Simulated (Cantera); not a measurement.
Feed: 1 mol CCl4, 0.14 mol CH4, at 2800 K and 0.240 bar.

Equilibrium computed with Cantera from the NASA thermochemical tables; the gas is ideal and each condensed phase is pure. Candidate condensed phases: C, C6H6, C7H8, C8H18; 91 gas species. The tables' values for CCl are old estimates; treat these amounts as uncertain. Kinetics and transport are ignored.

Task: What is the equilibrium state?

Result: 
* **x(Cl)**: 0.856
* **x(HCl)**: 0.136
* **x(Cl2)**: 0.00401
* **x(H)**: 0.00306
* **x(H2)**: 0.000337
* **x(C3)**: 0.000132
* **x(C2Cl2)**: 9.73e-5
* **x(C2HCl)**: 8.03e-5
* **x(C)**: 2.75e-5
* **n(C(graphite))**: 1.14 mol
* **gas amount**: 3.998 mol
